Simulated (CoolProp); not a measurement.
The fluid at 407.99 K and 0.346 MPa is throttled through a valve to 0.161 MPa with no heat exchange. The same conditions are run with several fluids, on thermodynamics alone (safety and materials aside).

Computed with CoolProp (reference Helmholtz-energy equation of state of each fluid (oxygen: Schmidt 1985; R236EA: Rui 2013; diethyl ether: Thol 2014; hydrogen sulfide: Lemmon 2006; R13: Platzer 1990)). The equations of Platzer and Polt are older, rougher fits.

| fluid | temperature change (K) | final density (kg/m³) |
|---|---|---|
| oxygen | -0.2 | 1.52 |
| R236EA | -1.6 | 7.37 |
| diethyl ether | -2.4 | 3.63 |
| hydrogen sulfide | -1.6 | 1.63 |
| R13 | -0.9 | 4.99 |

Above 300 K oxygen's equation is extrapolated.
